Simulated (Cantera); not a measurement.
A freely propagating, adiabatic, planar premixed flame of 6.55 % CH₄, 2.10 % C₂H₆, 18.6 % O₂, 72.7 % N₂, equivalence ratio 1.1, unburnt at 350 K and 100.0 Torr; mixture-averaged transport, grid criteria slope 0.08 and curve 0.16, no radiation.

Detailed kinetics in Cantera: GRI-Mech 3.0 (53 species, 325 reactions). Burning velocities carry a grid error of a few per cent, more on coarse grids.

Question: Predict: laminar burning velocity; thermal thickness; peak x(CH₂CO); peak x(H₂O₂); peak x(H₂).

Answer: 
```json
{
  "laminar_burning_velocity": "69.4 cm/s",
  "thermal_thickness": "2.31 mm",
  "peak x(CH₂CO)": "0.000266",
  "peak x(H₂O₂)": "5.90e-6",
  "peak x(H₂)": "0.0319"
}
```
